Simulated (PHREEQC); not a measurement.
A solution holds 0.0064 mol/kgw CuCl2, 0.0012 mol/kgw HCl and 0.0011 mol/kgw H3BO3, at 65 °C. Closed to the air; pH follows from the charge balance.

Computed with PHREEQC (ion-association model, wateq4f.dat).

Question: Give the saturation index SI = log(IAP/K) of Atacamite (Cu2(OH)3Cl), Tenorite (CuO), Cu(OH)2 (Cu(OH)2), before anything precipitates. Which could form?

Answer: Atacamite -3.70; Tenorite -2.83; Cu(OH)2 -3.85. All of them are undersaturated. (pH 2.98.)

Constants without temperature data keep their 25 °C values here.
